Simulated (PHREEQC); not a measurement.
PHREEQC input (ion-association model, phreeqc.dat):

```
SOLUTION 1
  temp 25
  units mol/kgw
  pH 7 charge
  N(-3) 0.0258
  C(4) 0.022
  F 0.26
  K 0.26
END
```

Output (species under 1e-10 mol/kgw left out):

```
Initial solution 1.

-----------------------------Solution composition------------------------------

	Elements           Molality       Moles

	C(4)              2.200e-02   2.200e-02
	F                 2.600e-01   2.600e-01
	K                 2.600e-01   2.600e-01
	N(-3)             2.580e-02   2.580e-02

----------------------------Description of solution----------------------------

                                       pH  =   8.569      Charge balance
                                       pe  =   4.000
    Specific Conductance (µS/cm,  25°C)  = 27516
                        Density (g/cm³)  =   1.01062
                               Volume (L)  =   1.00622
                        Activity of water  =   0.990
                 Ionic strength (mol/kgw)  =   2.838e-01
                       Mass of water (kg)  =   1.000e+00
                 Total alkalinity (eq/kg)  =   2.580e-02
                       Total CO2 (mol/kg)  =   2.200e-02
                       Temperature (°C)  =  25.00
                  Electrical balance (eq)  =  -2.590e-16
 Percent error, 100*(Cat-|An|)/(Cat+|An|)  =  -0.00
                               Iterations  =   6
                                  Total H  = 1.111337e+02
                                  Total O  = 5.557213e+01

----------------------------Distribution of species----------------------------

                                               Log       Log       Log    mole V
   Species          Molality    Activity  Molality  Activity     Gamma  cm³/mol

   OH-             5.474e-06   3.714e-06    -5.262    -5.430    -0.169     -3.33
   H+              3.441e-09   2.699e-09    -8.463    -8.569    -0.106      0.00
   H2O             5.551e+01   9.903e-01     1.744    -0.004     0.000     18.07
C(4)          2.200e-02
   HCO3-           2.096e-02   1.519e-02    -1.679    -1.818    -0.140     25.81
   CO3-2           9.558e-04   2.640e-04    -3.020    -3.578    -0.559     -3.25
   CO2             8.721e-05   9.310e-05    -4.059    -4.031     0.028     34.43
   (CO2)2          1.490e-10   1.591e-10    -9.827    -9.798     0.028     68.87
F             2.600e-01
   F-              2.600e-01   1.764e-01    -0.585    -0.754    -0.169     -0.84
   HF              6.688e-07   7.140e-07    -6.175    -6.146     0.028     12.50
   HF2-            6.577e-07   4.832e-07    -6.182    -6.316    -0.134     22.53
K             2.600e-01
   K+              2.600e-01   1.781e-01    -0.585    -0.749    -0.164      9.41
N(-3)         2.580e-02
   NH4+            2.287e-02   1.480e-02    -1.641    -1.830    -0.189     18.30
   NH3             2.927e-03   3.125e-03    -2.534    -2.505     0.028     24.42

------------------------------Saturation indices-------------------------------

  Phase               SI** log IAP   log K(298 K,   1 atm)

  CO2(g)           -2.56     -4.03   -1.47  CO2
  H2(g)           -25.19    -28.29   -3.10  H2
  H2O(g)           -1.51     -0.00    1.50  H2O
  NH3(g)           -4.30     -2.51    1.80  NH3
  O2(g)           -32.92    -35.81   -2.89  O2

**For a gas, SI = log10(fugacity). Fugacity = pressure * phi / 1 atm.
  For ideal gases, phi = 1.
```

Precipitation was switched off in this run. Species that the database lacks are ignored. Carbamate, which ammonia and carbonate form, is missing from the database. Rows of some solids may be left out of the saturation table. The pe isn't typed and stays at its default of 4, so the indices of metals, sulfur and redox gases mean little.
